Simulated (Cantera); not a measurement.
A perfectly stirred reactor is fed with 1.07 % C₂H₆, 1.75 % O₂, 97.2 % N₂, equivalence ratio 2.1, at 750 Torr; it is held at 1575 K, and followed from long to short residence time.

Detailed kinetics in Cantera: GRI-Mech 3.0 (53 species, 325 reactions). The temperature is held fixed by assumption; the heat of reaction is taken as removed at once.

x: mole fraction; the columns are a selection and need not sum to one.

| τ (s) | x C₂H₆ | x O₂ | x NO₂ | x H₂O | x N₂O | x H | x CH₂ |
|---|---|---|---|---|---|---|---|
| 8.9 | 1.22e-6 | 3.55e-5 | 2.01e-12 | 0.0137 | 9.53e-11 | 8.09e-6 | 9.84e-9 |
| 3.5 | 2.56e-6 | 6.98e-5 | 3.60e-12 | 0.0143 | 1.73e-10 | 1.02e-5 | 2.05e-8 |
| 1.4 | 4.95e-6 | 0.000124 | 6.13e-12 | 0.0147 | 3.16e-10 | 1.41e-5 | 4.28e-8 |
| 0.54 | (withheld) | (withheld) | 1.04e-11 | 0.0149 | 5.85e-10 | (withheld) | (withheld) |
| 0.21 | 1.59e-5 | 0.000332 | 1.76e-11 | 0.0150 | 1.06e-9 | 3.25e-5 | 2.00e-7 |
| 0.083 | 2.65e-5 | 0.000513 | 2.92e-11 | 0.0151 | 1.85e-9 | 5.06e-5 | 4.22e-7 |
| 0.032 | 4.46e-5 | 0.000805 | 4.77e-11 | 0.0149 | 3.07e-9 | 7.83e-5 | 8.77e-7 |
| 0.013 | 7.50e-5 | 0.00126 | 7.40e-11 | 0.0145 | 4.40e-9 | 0.000113 | 1.64e-6 |
| 0.0050 | (withheld) | (withheld) | 1.16e-10 | 0.0138 | (withheld) | (withheld) | (withheld) |

**Question.** Fill in the missing entries.

**Answer.** 
- 0.54, x C₂H₆: 9.15e-6
- 0.54, x O₂: 0.000208
- 0.54, x H: 2.10e-5
- 0.54, x CH₂: 9.26e-8
- 0.0050, x C₂H₆: 0.000137
- 0.0050, x O₂: 0.00208
- 0.0050, x N₂O: 5.54e-9
- 0.0050, x H: 0.000156
- 0.0050, x CH₂: 2.88e-6
